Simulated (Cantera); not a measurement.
Feed: 1 mol Si3N4, a varied amount of F2, 9.9 mol N2, 0.69 mol H2O, equilibrated at 58.0 Pa.

Equilibrium computed with Cantera from the NASA thermochemical tables; the gas is ideal and each condensed phase is pure. Candidate condensed phases: H2O, Si, SiO2, Si2N2O, Si3N4; 58 gas species. Mutual solubility and eutectic melting of coexisting phases are not modelled. The tables' values for SiF2, SiF3 are old estimates. The tables hold silica as quartz up to 1696 K and as liquid above; real silica turns to tridymite and cristobalite and melts near 1996 K. Kinetics and transport are ignored.

Stable condensed phases, one row left out:

```
T in K \ n(F2) in mol
         2.2 4.4 6.5 8.6  11  13  15
   1798    A   B   C   B   B   B   B
   1748    A   B   C   B   B   B   B
   1698    A   B   C   B   B   B   B
   1648    A   B   C   B   B   B   B
   1548    D   B   C   B   B   B   B
   1498    D   E   C   B   B   B   B
   1448    D   F   C   B   B   B   B
   1398    D   F   C   B   B   B   B
   1348    D   F   C   B   B   B   B
   1298    D   F   C   B   B   B   B
   1248    D   F   C   B   B   B   B
   1198    D   F   C   B   B   B   B
   1148    D   F   C   B   B   B   B
```

A: Si; B: gas only; C: SiO2; D: Si2N2O + Si3N4; E: Si2N2O; F: SiO2 + Si2N2O.

**Question.** Give the row for 1598 K.

**Answer.** 2.2: Si2N2O + Si3N4; 4.4: gas only; 6.5: SiO2; 8.6: gas only; 11: gas only; 13: gas only; 15: gas only.
